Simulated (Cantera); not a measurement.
A Cantera script and what it prints.

```python
import numpy as np
import cantera as ct

gas_names = """
    O2 CL2
""".split()
cond_names = """
    Mg(L) MgCL2(L) MgO(s)
""".split()


# ... load() reads the species with a 1 bar reference pressure and builds the phases ...
species = {s.name: s for s in load("nasa_gas.yaml", gas_names) + load("nasa_condensed.yaml", cond_names)}
T = 1250
g = {n: (s.thermo.h(T) - T * s.thermo.s(T)) / (ct.gas_constant * T * np.log(10)) for n, s in species.items()}
valid = cond_names  # the entries whose range holds T


def stable(la, lb):
    # potentials (over RT ln 10) of the two non-metals from log10 p(O2) and log10 p(CL2) in bar
    mu = {}
    mu["O"] = (g["O2"] + la) / 2
    mu["Cl"] = (g["CL2"] + lb) / 2
    cost = {}
    for n in valid:
        c = species[n].composition
        cost[n] = (g[n] - sum(c.get(e, 0) * m for e, m in mu.items())) / c["Mg"]
    return min(cost, key=cost.get)


results = []
for lb in [0, -1.9, -3.8, -5.6, -7.5, -9.4, -11.2, -13.1, -15]:
    row = [stable(la, lb) for la in [-32, -29.8, -27.6, -25.4, -23.2, -21, -18.8, -16.6, -14.4, -12.2, -10, -7.8, -5.6, -3.4, -1.2, 1]]
    results.append(row)
    print(f"{lb:6.1f}  " + " ".join(f"{valid.index(n):x}" for n in row))
print("key: " + ", ".join(f"{i:x} {n}" for i, n in enumerate(valid)))
```

Result:

```
   0.0  1 1 1 1 1 1 1 1 1 1 1 1 1 1 1 2
  -1.9  1 1 1 1 1 1 1 1 1 1 1 1 1 2 2 2
  -3.8  1 1 1 1 1 1 1 1 1 1 1 2 2 2 2 2
  -5.6  1 1 1 1 1 1 1 1 1 1 2 2 2 2 2 2
  -7.5  1 1 1 1 1 1 1 1 2 2 2 2 2 2 2 2
  -9.4  1 1 1 1 1 1 2 2 2 2 2 2 2 2 2 2
 -11.2  1 1 1 1 1 2 2 2 2 2 2 2 2 2 2 2
 -13.1  1 1 1 2 2 2 2 2 2 2 2 2 2 2 2 2
 -15.0  1 2 2 2 2 2 2 2 2 2 2 2 2 2 2 2
key: 0 Mg(L), 1 MgCL2(L), 2 MgO(s)
```

Standard-state values (1 bar) from the NASA 1993 polynomials, evaluated with Cantera. Not in the tables: oxide halides.
